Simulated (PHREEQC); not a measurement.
Part of a PHREEQC output (ion-association model, phreeqc.dat) (species under 1e-09 mol/kgw left out):

```
Initial solution 1.

-----------------------------Solution composition------------------------------

	Elements           Molality       Moles

	C(4)              3.000e-02   3.000e-02
	Mg                7.900e-05   7.900e-05
	Na                6.000e-02   6.000e-02
	S(6)              7.900e-05   7.900e-05

----------------------------Description of solution----------------------------

                                       pH  =  10.064      Charge balance
                                       pe  =   4.000
    Specific Conductance (µS/cm,  80°C)  = 8817
                        Density (g/cm³)  =   0.97492
                               Volume (L)  =   1.02907
                        Activity of water  =   0.999
                 Ionic strength (mol/kgw)  =   4.569e-02
                       Mass of water (kg)  =   1.000e+00
                 Total alkalinity (eq/kg)  =   6.000e-02
                       Total CO2 (mol/kg)  =   3.000e-02
                       Temperature (°C)  =  80.00
                  Electrical balance (eq)  =  -2.926e-12
 Percent error, 100*(Cat-|An|)/(Cat+|An|)  =  -0.00
                               Iterations  =   8
                                  Total H  = 1.110199e+02
                                  Total O  = 5.560029e+01

----------------------------Distribution of species----------------------------

                                               Log       Log       Log    mole V
   Species          Molality    Activity  Molality  Activity     Gamma  cm³/mol

   OH-             3.732e-03   2.982e-03    -2.428    -2.526    -0.097     -4.32
   H2O             5.551e+01   9.988e-01     1.744    -0.001     0.000     18.54
C(4)          3.000e-02
   NaCO3-          2.030e-02   1.640e-02    -1.692    -1.785    -0.093     -0.46
   CO3-2           5.904e-03   2.630e-03    -2.229    -2.580    -0.351     -8.11
   HCO3-           3.712e-03   3.032e-03    -2.430    -2.518    -0.088     25.87
   NaHCO3          4.176e-05   4.220e-05    -4.379    -4.375     0.005      1.80
   MgCO3           3.994e-05   4.036e-05    -4.399    -4.394     0.005    -17.08
   CO2             5.652e-07   5.712e-07    -6.248    -6.243     0.005     37.40
   MgHCO3+         4.978e-07   4.003e-07    -6.303    -6.398    -0.095      5.99
Mg            7.900e-05
   MgCO3           3.994e-05   4.036e-05    -4.399    -4.394     0.005    -17.08
   MgOH+           2.327e-05   1.922e-05    -4.633    -4.716    -0.083     (0)
   Mg+2            1.513e-05   6.911e-06    -4.820    -5.160    -0.340    -23.33
   MgHCO3+         4.978e-07   4.003e-07    -6.303    -6.398    -0.095      5.99
   MgSO4           1.633e-07   1.651e-07    -6.787    -6.782     0.005      7.00
Na            6.000e-02
   Na+             3.965e-02   3.219e-02    -1.402    -1.492    -0.091      0.33
   NaCO3-          2.030e-02   1.640e-02    -1.692    -1.785    -0.093     -0.46
   NaHCO3          4.176e-05   4.220e-05    -4.379    -4.375     0.005      1.80
   NaSO4-          8.167e-06   6.672e-06    -5.088    -5.176    -0.088     10.96
S(6)          7.900e-05
   SO4-2           7.067e-05   3.081e-05    -4.151    -4.511    -0.361     16.13
   NaSO4-          8.167e-06   6.672e-06    -5.088    -5.176    -0.088     10.96
   MgSO4           1.633e-07   1.651e-07    -6.787    -6.782     0.005      7.00

------------------------------Saturation indices-------------------------------

  Phase               SI** log IAP   log K(353 K,   1 atm)

  CO2(g)           -4.34     -6.24   -1.90  CO2
  H2(g)           -28.35    -31.48   -3.13  H2
  H2O(g)           -0.33     -0.00    0.33  H2O
  O2(g)           -11.33    -14.44   -3.11  O2

**For a gas, SI = log10(fugacity). Fugacity = pressure * phi / 1 atm.
  For ideal gases, phi = 1.
```

Task: What share of the Mg does its main species hold, and what mean charge does dissolved Mg carry?

Result: MgCO3 holds 51 % of the Mg; over all its species the charge per Mg is 0.68.

No solid was allowed to form. Away from 25 °C the constants follow the database's enthalpies or fits; those with neither stay at their 25 °C values. Rows of some solids may be left out of the saturation table. The pe isn't typed and stays at its default of 4, so the indices of metals, sulfur and redox gases mean little. Solids whose constants lack an enthalpy keep their 25 °C log K in the table.
